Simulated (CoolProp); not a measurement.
The fluid at 228.97 K and 0.12 MPa is throttled through a valve to 0.0797 MPa with no heat exchange. The same conditions are run with several fluids, on thermodynamics alone (safety and materials aside).

Computed with CoolProp (reference Helmholtz-energy equation of state of each fluid (normal hydrogen: Leachman 2009; R1123: Akasaka 2020; sulfur hexafluoride: Guder 2009; dry air: Lemmon 2000; oxygen: Schmidt 1985)). Blends and air are pseudo-pure fits.

```tsv
fluid	temperature change (K)	final density (kg/m³)
normal hydrogen	+0.0	0.0843
R1123	-1.2	3.53
sulfur hexafluoride	-0.9	6.27
dry air	-0.2	1.21
oxygen	-0.2	1.34
```
